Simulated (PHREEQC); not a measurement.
Predominance of Ca at 40 °C: total Ca 0.003 mol/kgw, in an inert sodium salt; pH is set by adding NaOH or an inert acid, and the ionic strength runs from 0.019 to 0.77 mol/kgw over the map. No CO2 enters from the air. The second axis is log10 of total F in mol/kgw; Ca is present as Ca, under 0.21 atm of O2. Only these solids could form: Fluorite, Portlandite.  Each point names the form that holds most of the Ca.

Computed with PHREEQC (ion-association model, wateq4f.dat).

```
log total F | pH from 1 to 13 in steps of 1
    -1 | b b b b b b b b b b b b b
 -1.33 | a b b b b b b b b b b b b
 -1.67 | a b b b b b b b b b b b b
    -2 | a b b b b b b b b b b b b
 -2.33 | a a b b b b b b b b b b b
 -2.67 | a a a a a a a a a a a a c
    -3 | a a a a a a a a a a a a c
 -3.33 | a a a a a a a a a a a a c
 -3.67 | a a a a a a a a a a a a c
    -4 | a a a a a a a a a a a a c
 -4.33 | a a a a a a a a a a a a c
 -4.67 | a a a a a a a a a a a a c
    -5 | a a a a a a a a a a a a c
```

Key: a = Ca+2, b = Fluorite (solid), c = Portlandite (solid).

Phases and species missing from the database can't appear, and slow reactions may keep a real system off this map. At this temperature some constants are extrapolated from 25 °C, and those without enthalpy data are left unchanged.
